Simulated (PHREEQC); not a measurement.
Predominance of Fe at 40 °C: total Fe 2e-05 mol/kgw, in an inert sodium salt; pH is set by adding NaOH or an inert acid, and the ionic strength runs from 0.0011 to 0.13 mol/kgw over the map. No CO2 enters from the air. The second axis is log10 of total F in mol/kgw; Fe is present as Fe(3), under 0.21 atm of O2. The run lets Hematite precipitate or redissolve, and no other solid.  Each point names the form that holds most of the Fe.

Computed with PHREEQC (ion-association model, wateq4f.dat).

```
log total F | pH from 1 to 9 in steps of 0.67
  -2.6 | c  d  a  a  a  a  a  a  a  a  a  a  a
 -3.02 | c  a  a  a  a  a  a  a  a  a  a  a  a
 -3.43 | c  a  a  a  a  a  a  a  a  a  a  a  a
 -3.85 | b  a  a  a  a  a  a  a  a  a  a  a  a
 -4.27 | b  a  a  a  a  a  a  a  a  a  a  a  a
 -4.68 | b  a  a  a  a  a  a  a  a  a  a  a  a
  -5.1 | b  a  a  a  a  a  a  a  a  a  a  a  a
 -5.52 | b  a  a  a  a  a  a  a  a  a  a  a  a
 -5.93 | b  a  a  a  a  a  a  a  a  a  a  a  a
 -6.35 | b  a  a  a  a  a  a  a  a  a  a  a  a
 -6.77 | b  a  a  a  a  a  a  a  a  a  a  a  a
 -7.18 | b  a  a  a  a  a  a  a  a  a  a  a  a
  -7.6 | b  a  a  a  a  a  a  a  a  a  a  a  a
```

Key: a = Hematite (solid), b = Fe+3, c = FeF+2, d = FeF2+.

Phases and species missing from the database can't appear, and slow reactions may keep a real system off this map. Away from 25 °C the constants follow the database's enthalpies or fits; those with neither stay at their 25 °C values. Fluoro complexes past AlF4- and FeF3 are missing from the database.
